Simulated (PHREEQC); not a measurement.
Part of a PHREEQC output (ion-association model, phreeqc.dat) (species under 1e-09 mol/kgw left out):

```
Initial solution 1.

-----------------------------Solution composition------------------------------

	Elements           Molality       Moles

	K                 7.000e-04   7.000e-04
	P                 3.500e-04   3.500e-04

----------------------------Description of solution----------------------------

                                       pH  =   8.924      Charge balance
                                       pe  =   4.000
    Specific Conductance (µS/cm,  20°C)  = 75
                        Density (g/cm³)  =   0.99826
                               Volume (L)  =   1.00181
                        Activity of water  =   1.000
                 Ionic strength (mol/kgw)  =   1.043e-03
                       Mass of water (kg)  =   1.000e+00
                 Total alkalinity (eq/kg)  =   3.500e-04
                       Temperature (°C)  =  20.00
                  Electrical balance (eq)  =  -2.179e-12
 Percent error, 100*(Cat-|An|)/(Cat+|An|)  =  -0.00
                               Iterations  =   7
                                  Total H  = 1.110128e+02
                                  Total O  = 5.550762e+01

----------------------------Distribution of species----------------------------

                                               Log       Log       Log    mole V
   Species          Molality    Activity  Molality  Activity     Gamma  cm³/mol

   OH-             5.954e-06   5.742e-06    -5.225    -5.241    -0.016     -4.33
   H+              1.234e-09   1.192e-09    -8.909    -8.924    -0.015      0.00
   H2O             5.551e+01   1.000e+00     1.744    -0.000     0.000     18.05
K             7.000e-04
   K+              6.996e-04   6.747e-04    -3.155    -3.171    -0.016      8.84
   KHPO4-          4.057e-07   3.916e-07    -6.392    -6.407    -0.015     38.49
P             3.500e-04
   HPO4-2          3.434e-04   2.976e-04    -3.464    -3.526    -0.062      6.86
   H2PO4-          6.093e-06   5.880e-06    -5.215    -5.231    -0.015     33.32
   KHPO4-          4.057e-07   3.916e-07    -6.392    -6.407    -0.015     38.49
   PO4-3           1.407e-07   1.017e-07    -6.852    -6.993    -0.141    -22.80

------------------------------Saturation indices-------------------------------

  Phase               SI** log IAP   log K(293 K,   1 atm)

  H2(g)           -25.89    -28.98   -3.09  H2
  H2O(g)           -1.63     -0.00    1.63  H2O
  O2(g)           -33.22    -36.07   -2.85  O2

**For a gas, SI = log10(fugacity). Fugacity = pressure * phi / 1 atm.
  For ideal gases, phi = 1.
```

Q: What share of the P does its main species hold, and what mean charge does dissolved P carry?

A: HPO4-2 holds 98 % of the P; over all its species the charge per P is -1.98.

Precipitation was switched off in this run. Rows of some solids may be left out of the saturation table. The pe isn't typed and stays at its default of 4, so the indices of metals, sulfur and redox gases mean little.
